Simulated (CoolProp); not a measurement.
A simple Rankine cycle with acetone: condensing at 310.15 K, boiler at 3.84 MPa, turbine inlet 534.5 K, turbine efficiency 0.75, pump efficiency 0.7, no recuperator. Each further row changes one setting.

Computed with CoolProp (reference Helmholtz-energy equation of state, Lemmon 2006). It is a short technical equation, of lower accuracy than the large ones.

| case | thermal efficiency (%) | net work (kJ/kg) | heat in (kJ/kg) | turbine exit temperature (K) | volume ratio over the turbine |
|---|---|---|---|---|---|
| as stated | (withheld) | (withheld) | 799 | (withheld) | 78.3 |
| condensing temperature 302.15 K | 22.2 | 182 | 817 | 374.1 | 106 |
| boiler pressure 2.69 MPa | 20.4 | 171 | (withheld) | (withheld) | 50.4 |
| turbine efficiency 0.65 | (withheld) | 147 | 799 | (withheld) | (withheld) |

Problem. Some entries are withheld; supply them.

Solution. 
- as stated, thermal efficiency (%): 21.3
- as stated, net work (kJ/kg): 170
- as stated, turbine exit temperature (K): 382.0
- boiler pressure 2.69 MPa, heat in (kJ/kg): 835
- boiler pressure 2.69 MPa, turbine exit temperature (K): 404.0
- turbine efficiency 0.65, thermal efficiency (%): 18.3
- turbine efficiency 0.65, turbine exit temperature (K): 397.0
- turbine efficiency 0.65, volume ratio over the turbine: 81.5
